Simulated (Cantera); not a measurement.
An isothermal, constant-pressure homogeneous reactor starts with 1.17 % C2H6, 1.17 % O2, 97.7 % N2, equivalence ratio 3.5, at 900 K and 9.30 bar.

Cantera simulation using GRI-Mech 3.0 (53 species, 325 reactions); the numbers are that mechanism's predictions, not measurements. Below about 1000 K GRI-Mech 3.0 lacks low-temperature oxidation paths.

Predict: x(C2H6) at 200 s; x(CO) at 200 s.


```
Item                                                Result
----------------  ----------------------------------------
x(C2H6) at 200 s  0.000836 (gas-phase equilibrium 7.76e-8)
x(CO) at 200 s      0.00602 (gas-phase equilibrium 0.0147)
```
